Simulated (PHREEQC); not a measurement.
PHREEQC input (ion-association model, phreeqc.dat):

```
SOLUTION 1
  temp 4
  units mmol/kgw
  pH 7 charge
  F 1.2
  S(6) 2.26
  Zn 2
  Mn(2) 0.26
END
```

Output (species under 1e-08 mol/kgw left out):

```
Initial solution 1.

-----------------------------Solution composition------------------------------

	Elements           Molality       Moles

	F                 1.200e-03   1.200e-03
	Mn(2)             2.600e-04   2.600e-04
	S(6)              2.260e-03   2.260e-03
	Zn                2.000e-03   2.000e-03

----------------------------Description of solution----------------------------

                                       pH  =   3.195      Charge balance
                                       pe  =   4.000
    Specific Conductance (µS/cm,   4°C)  = 404
                        Density (g/cm³)  =   1.00037
                               Volume (L)  =   1.00002
                        Activity of water  =   1.000
                 Ionic strength (mol/kgw)  =   8.333e-03
                       Mass of water (kg)  =   1.000e+00
                 Total alkalinity (eq/kg)  =  -1.200e-03
                       Temperature (°C)  =   4.00
                  Electrical balance (eq)  =  -1.249e-18
 Percent error, 100*(Cat-|An|)/(Cat+|An|)  =  -0.00
                               Iterations  =   7
                                  Total H  = 1.110136e+02
                                  Total O  = 5.551526e+01

----------------------------Distribution of species----------------------------

                                               Log       Log       Log    mole V
   Species          Molality    Activity  Molality  Activity     Gamma  cm³/mol

   H+              6.923e-04   6.379e-04    -3.160    -3.195    -0.036      0.00
   H2O             5.551e+01   9.999e-01     1.744    -0.000     0.000     18.02
F             1.200e-03
   F-              7.396e-04   6.732e-04    -3.131    -3.172    -0.041     -1.94
   HF              4.483e-04   4.492e-04    -3.348    -3.348     0.001     11.14
   ZnF+            9.219e-06   8.407e-06    -5.035    -5.075    -0.040     (0)
   HF2-            1.020e-06   9.298e-07    -5.992    -6.032    -0.040     20.51
   MnF+            8.404e-07   7.678e-07    -6.076    -6.115    -0.039     (0)
Mn(2)         2.600e-04
   Mn+2            2.345e-04   1.649e-04    -3.630    -3.783    -0.153    -20.80
   MnSO4           2.470e-05   2.475e-05    -4.607    -4.606     0.001     35.77
   MnF+            8.404e-07   7.678e-07    -6.076    -6.115    -0.039     (0)
S(6)          2.260e-03
   SO4-2           1.866e-03   1.299e-03    -2.729    -2.886    -0.157     10.13
   ZnSO4           3.000e-04   3.005e-04    -3.523    -3.522     0.001     26.51
   HSO4-           5.835e-05   5.321e-05    -4.234    -4.274    -0.040     38.09
   MnSO4           2.470e-05   2.475e-05    -4.607    -4.606     0.001     35.77
   Zn(SO4)2-2      5.462e-06   3.777e-06    -5.263    -5.423    -0.160    -38.03
Zn            2.000e-03
   Zn+2            1.685e-03   1.174e-03    -2.773    -2.930    -0.157    -23.48
   ZnSO4           3.000e-04   3.005e-04    -3.523    -3.522     0.001     26.51
   ZnF+            9.219e-06   8.407e-06    -5.035    -5.075    -0.040     (0)
   Zn(SO4)2-2      5.462e-06   3.777e-06    -5.263    -5.423    -0.160    -38.03

------------------------------Saturation indices-------------------------------

  Phase               SI** log IAP   log K(277 K,   1 atm)

  H2(g)           -14.41    -17.44   -3.03  H2
  H2O(g)           -2.09     -0.00    2.09  H2O
  Hausmannite     -44.41     22.21   66.62  Mn3O4
  Manganite       -15.54      9.80   25.34  MnOOH
  O2(g)           -62.08    -64.79   -2.70  O2
  Pyrochroite     -12.59      2.61   15.20  Mn(OH)2
  Pyrolusite      -28.00     17.00   45.00  MnO2:H2O
  Zn(OH)2(e)       -8.04      3.46   11.50  Zn(OH)2

**For a gas, SI = log10(fugacity). Fugacity = pressure * phi / 1 atm.
  For ideal gases, phi = 1.
```

This is a speciation only: nothing precipitates in the calculation. Complexes and solids missing from the database can't appear. At this temperature some constants are extrapolated from 25 °C, and those without enthalpy data are left unchanged. Rows of some solids may be left out of the saturation table. The pe isn't typed and stays at its default of 4, so the indices of metals, sulfur and redox gases mean little. Solids whose constants lack an enthalpy keep their 25 °C log K in the table.
